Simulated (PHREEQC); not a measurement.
0.094 g of hydrous ferric oxide (600 m²/g; 0.2 weak and 0.005 strong sites per Fe, Dzombak-Morel constants, diffuse double layer) in 1 kg of water with 0.005 mol/kgw of an inert sodium salt and 3.6e-05 mol/kgw SrCl2, 4.6e-06 mol/kgw CdCl2 and 1.1e-05 mol/kgw NiCl2, at 25 °C; the pH is set by adding NaOH or the inert anion's acid. Oxygen is held at 0.21 atm. CO2 from the air is kept out. Nothing may precipitate in this run.

Model: ion-association model, wateq4f.dat, run in PHREEQC.

```
pH     Sr sorbed (%)  Cd sorbed (%)  Ni sorbed (%)  surface charge σ (C/m²)  surface potential ψ (mV)
-----  -------------  -------------  -------------  -----------------------  ------------------------
4                0.0            0.0            0.0                    0.184                       193
4.67             0.0            0.0            0.0                    0.117                       ___
5.33             0.0            0.6            0.5                      ___                       ___
6                0.0            7.7            6.5                    0.038                       114
6.67             0.0           31.0           29.1                    0.020                        82
7.33             0.0           60.5           67.1                    0.009                       ___
8                0.4           94.5           96.5                    0.002                        14
8.67             5.2           99.6           99.8                   -0.004                       -22
9.33            34.3          100.0          100.0                   -0.010                       -52
10              81.9          100.0          100.0                   -0.018                       -77
10.67            ___          100.0          100.0                   -0.034                       ___
11.33           99.8          100.0           99.8                      ___                      -134
12              99.9          100.0           97.2                   -0.134                      -148
```

What belongs in the gaps?


- 4.67, surface potential ψ (mV): 171
- 5.33, surface charge σ (C/m²): 0.070
- 5.33, surface potential ψ (mV): 144
- 7.33, surface potential ψ (mV): 49
- 10.67, Sr sorbed (%): 98.2
- 10.67, surface potential ψ (mV): -107
- 11.33, surface charge σ (C/m²): -0.068

Along this series the solution becomes supersaturated in solids that the run did not let form, among them Ni(OH)2. Complexes and solids missing from the database can't appear.
